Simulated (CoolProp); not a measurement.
A single-stage vapour-compression cycle with the fluid: evaporating at 237.15 K (dew point), condensing at 298.15 K (bubble point), superheat 0 K, subcooling 8 K, compressor efficiency 0.9, no pressure losses. The same conditions are run with several fluids, on thermodynamics alone (safety and materials aside).

Computed with CoolProp (reference Helmholtz-energy equation of state of each fluid (R404A: Lemmon 2003; R1123: Akasaka 2020; R143a: Lemmon and Jacobsen 2000; n-butane: Bücker 2006; R142b: Lemmon 2006; carbonyl sulfide: Lemmon 2006)). Blends and air are pseudo-pure fits.

Task: Rank R404A, R1123, R143a, n-butane, R142b, carbonyl sulfide by cooling COP, highest first.

Result: R142b (2.93), n-butane (2.91), carbonyl sulfide (2.85), R143a (2.68), R404A (2.61), R1123 (2.58)

```tsv
fluid	pressure ratio	discharge temperature (K)	refrigerating effect (kJ/kg)	volumetric capacity (kJ/m³)
R404A	8.01	312.0	122	1010
R1123	6.67	321.1	130	1870
R143a	7.52	314.9	141	1080
n-butane	11.7	306.3	295	183
R142b	11.5	318.0	172	263
carbonyl sulfide	6.85	366.2	232	1380
```
